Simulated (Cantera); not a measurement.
What does this Cantera script print?

```python
import numpy as np
import cantera as ct

gas_names = """
    O2 H2O
""".split()
cond_names = """
    Fe(a) FeO(s) Fe(OH)2(s) Fe(OH)3(s) Fe2O3(s) Fe3O4(s)
""".split()


# ... load() reads the species with a 1 bar reference pressure and builds the phases ...
species = {s.name: s for s in load("nasa_gas.yaml", gas_names) + load("nasa_condensed.yaml", cond_names)}
T = 725
g = {n: (s.thermo.h(T) - T * s.thermo.s(T)) / (ct.gas_constant * T * np.log(10)) for n, s in species.items()}
valid = cond_names  # the entries whose range holds T


def stable(la, lb):
    # potentials (over RT ln 10) of the two non-metals from log10 p(O2) and log10 p(H2O) in bar
    mu = {}
    mu["O"] = (g["O2"] + la) / 2
    mu["H"] = (g["H2O"] + lb - 1 * mu["O"]) / 2
    cost = {}
    for n in valid:
        c = species[n].composition
        cost[n] = (g[n] - sum(c.get(e, 0) * m for e, m in mu.items())) / c["Fe"]
    return min(cost, key=cost.get)


results = []
for lb in [0, -1.3, -2.6, -3.9, -5.2, -6.5, -7.8, -9.2, -10.5, -11.8, -13.1, -14.4, -15.7, -17]:
    row = [stable(la, lb) for la in [-28, -26.4, -24.9, -23.3, -21.8, -20.2, -18.7, -17.1, -15.6, -14, -12.4, -10.9, -9.3, -7.8, -6.2, -4.7, -3.1, -1.6, 0]]
    results.append(row)
    print(f"{lb:6.1f}  " + " ".join(f"{valid.index(n):x}" for n in row))
print("key: " + ", ".join(f"{i:x} {n}" for i, n in enumerate(valid)))
```

Output:

```
   0.0  5 5 5 5 5 5 4 4 4 4 4 4 4 4 4 4 4 4 4
  -1.3  5 5 5 5 5 5 4 4 4 4 4 4 4 4 4 4 4 4 4
  -2.6  5 5 5 5 5 5 4 4 4 4 4 4 4 4 4 4 4 4 4
  -3.9  5 5 5 5 5 5 4 4 4 4 4 4 4 4 4 4 4 4 4
  -5.2  5 5 5 5 5 5 4 4 4 4 4 4 4 4 4 4 4 4 4
  -6.5  5 5 5 5 5 5 4 4 4 4 4 4 4 4 4 4 4 4 4
  -7.8  5 5 5 5 5 5 4 4 4 4 4 4 4 4 4 4 4 4 4
  -9.2  5 5 5 5 5 5 4 4 4 4 4 4 4 4 4 4 4 4 4
 -10.5  5 5 5 5 5 5 4 4 4 4 4 4 4 4 4 4 4 4 4
 -11.8  5 5 5 5 5 5 4 4 4 4 4 4 4 4 4 4 4 4 4
 -13.1  5 5 5 5 5 5 4 4 4 4 4 4 4 4 4 4 4 4 4
 -14.4  5 5 5 5 5 5 4 4 4 4 4 4 4 4 4 4 4 4 4
 -15.7  5 5 5 5 5 5 4 4 4 4 4 4 4 4 4 4 4 4 4
 -17.0  5 5 5 5 5 5 4 4 4 4 4 4 4 4 4 4 4 4 4
key: 0 Fe(a), 1 FeO(s), 2 Fe(OH)2(s), 3 Fe(OH)3(s), 4 Fe2O3(s), 5 Fe3O4(s)
```

Standard-state values (1 bar) from the NASA 1993 polynomials, evaluated with Cantera. FeO: taken at fixed stoichiometry.
